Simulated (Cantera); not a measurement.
**Premixed flame**

A freely propagating, adiabatic, planar premixed flame of 11.8 % CH4, 2.95 % H2, 17.9 % O2, 67.3 % N2, unburnt at 373 K and 0.780 bar; mixture-averaged transport, grid criteria slope 0.08 and curve 0.16, no radiation.

Model: GRI-Mech 3.0 (53 species, 325 reactions), integrated in Cantera. Burning velocities carry a grid error of a few per cent, more on coarse grids.

| z (mm) | T (K) | u (m/s) | x CH4 | x H2 | x O2 | x CH2O | x CO2 | x H2O2 |
|---|---|---|---|---|---|---|---|---|
| -2.29 | 373 | 0.342 | 0.118 | 0.0307 | 0.179 | 1.93e-8 | 7.11e-8 | <1e-8 |
| -1.53 | 376 | 0.346 | 0.117 | 0.0334 | 0.178 | 6.84e-7 | 2.55e-6 | 1.45e-7 |
| -1.14 | 393 | 0.363 | 0.116 | 0.0371 | 0.177 | 7.21e-6 | 2.75e-5 | 1.02e-6 |
| -0.763 | 512 | 0.477 | 0.108 | 0.0446 | 0.169 | 0.000110 | 0.000461 | 7.40e-6 |
| -0.382 | 1010 | 0.960 | 0.0731 | 0.0552 | 0.125 | 0.000769 | 0.00497 | 1.51e-5 |
| -0.191 | 1414 | 1.36 | 0.0412 | 0.0605 | 0.0812 | 0.000894 | 0.0114 | 6.16e-6 |
| 0 | 1770 | 1.72 | 0.0122 | 0.0633 | 0.0345 | 0.000435 | 0.0206 | 1.01e-6 |
| 0.191 | 1936 | 1.89 | 0.00194 | 0.0625 | 0.00969 | 0.000117 | 0.0292 | 1.99e-7 |
| 0.382 | 1984 | 1.93 | 0.000309 | 0.0624 | 0.00243 | 2.53e-5 | 0.0348 | 5.03e-8 |
| 0.763 | 2005 | 1.95 | 1.60e-5 | 0.0636 | 0.000252 | 1.59e-6 | 0.0399 | 2.06e-8 |
| 1.53 | 2015 | 1.96 | 4.30e-7 | 0.0646 | 8.32e-5 | 4.44e-8 | 0.0418 | 1.46e-8 |
| 3.05 | 2026 | 1.97 | <1e-8 | 0.0650 | 4.95e-5 | <1e-8 | 0.0419 | <1e-8 |
| 6.11 | 2037 | 1.98 | <1e-8 | 0.0653 | 2.39e-5 | <1e-8 | 0.0417 | <1e-8 |
x: mole fraction of selected species; z is measured from the peak of heat release.

The laminar burning velocity is 34.2 cm/s. The thermal thickness comes out as 0.763 mm and the peak x(CH2O) is 0.000929. The peak x(H2O2) is 1.54e-5 and the grid points is 152.
